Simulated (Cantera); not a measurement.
Titanium nitride, carbide and oxide coatings: Ti(NMe₂)₄ + N₂ + H₂

Feed: 1 mol Ti(NMe₂)₄, 0.63 mol N₂, 13 mol H₂, held at 1373.15 K and 128 Torr.

Method: chemical equilibrium by Gibbs-energy minimisation in Cantera with the NASA 1993 tables (ideal gas, pure condensed phases). Candidate condensed phases: C, C₆H₆, C₇H₈, C₈H₁₈, Ti, TiC, TiN; 93 gas species. The feed counts by its element totals alone. TiN: taken at fixed stoichiometry. Kinetics and transport are ignored.

- x(H₂) = 0.921
- x(N₂) = 0.0785
- x(CH₄) = 0.000725
- x(HCN) = 0.000107
- x(H) = 7.77e-6
- x(NH₃) = 3.96e-6
- x(C₂H₂ (acetylene)) = 1.59e-6
- x(HNC) = 1.15e-6
- n(C(graphite)) = 7.98 mol
- n(TiN(s)) = 1.00 mol
- gas amount = 27.11 mol
- log10 activity of Ti(β) (absent) = -6.97
